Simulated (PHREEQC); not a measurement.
Ca(OH)2 is added in steps, without added water, to 1 kg of water holding 0.0072 mol/kgw HF, 0.0094 mol/kgw (CH3)4NF, 0.00068 mol/kgw H4SiO4 and 4.1e-05 mol/kgw H2SO4, at 20 °C. O2 is buffered at 0.21 atm. CO2 from the air is kept out. Nothing may precipitate in this run.

Base run: PHREEQC, ion-association model, wateq4f.dat. Each further column changes one thing. The table gives pH.

```json
[
 {"Ca(OH)2 added (mol)": "0", "base": "3.41", "(CH3)4NF from 0.0094 to 0.0188 mol/kgw": "3.71", "H2SO4 from 4.1e-05 to 8.2e-06 mol/kgw": "3.42", "diluted 5-fold with water": "3.51", "solids may form": "3.41"},
 {"Ca(OH)2 added (mol)": "0.00125", "base": "3.85", "(CH3)4NF from 0.0094 to 0.0188 mol/kgw": "4.10", "H2SO4 from 4.1e-05 to 8.2e-06 mol/kgw": "3.86", "diluted 5-fold with water": "11.09", "solids may form": "3.74"},
 {"Ca(OH)2 added (mol)": "0.003125", "base": "4.92", "(CH3)4NF from 0.0094 to 0.0188 mol/kgw": "[?]", "H2SO4 from 4.1e-05 to 8.2e-06 mol/kgw": "4.94", "diluted 5-fold with water": "[?]", "solids may form": "4.61"},
 {"Ca(OH)2 added (mol)": "0.004375", "base": "11.00", "(CH3)4NF from 0.0094 to 0.0188 mol/kgw": "10.99", "H2SO4 from 4.1e-05 to 8.2e-06 mol/kgw": "11.03", "diluted 5-fold with water": "11.94", "solids may form": "11.04"},
 {"Ca(OH)2 added (mol)": "0.005625", "base": "11.59", "(CH3)4NF from 0.0094 to 0.0188 mol/kgw": "11.58", "H2SO4 from 4.1e-05 to 8.2e-06 mol/kgw": "11.60", "diluted 5-fold with water": "[?]", "solids may form": "11.64"},
 {"Ca(OH)2 added (mol)": "0.006875", "base": "11.82", "(CH3)4NF from 0.0094 to 0.0188 mol/kgw": "11.82", "H2SO4 from 4.1e-05 to 8.2e-06 mol/kgw": "11.83", "diluted 5-fold with water": "12.16", "solids may form": "11.88"},
 {"Ca(OH)2 added (mol)": "0.00875", "base": "12.03", "(CH3)4NF from 0.0094 to 0.0188 mol/kgw": "12.03", "H2SO4 from 4.1e-05 to 8.2e-06 mol/kgw": "12.03", "diluted 5-fold with water": "[?]", "solids may form": "12.09"},
 {"Ca(OH)2 added (mol)": "0.01", "base": "12.13", "(CH3)4NF from 0.0094 to 0.0188 mol/kgw": "12.12", "H2SO4 from 4.1e-05 to 8.2e-06 mol/kgw": "12.13", "diluted 5-fold with water": "12.32", "solids may form": "12.18"}
]
```

Question: Some entries are withheld; supply them.

Answer: 
- 0.003125, (CH3)4NF from 0.0094 to 0.0188 mol/kgw: 5.22
- 0.003125, diluted 5-fold with water: 11.77
- 0.005625, diluted 5-fold with water: 12.06
- 0.00875, diluted 5-fold with water: 12.26

In at least one series the solution becomes supersaturated in solids that the run did not let form, among them Fluorite. (CH3)4N+ isn't in the database: it is added as a free cation with an ion size of 4 Å. SiF6-2 is the database's only silicon fluoride. Solids allowed in the column 'solids may form': Gypsum, Fluorite, Portlandite, SiO2(a).
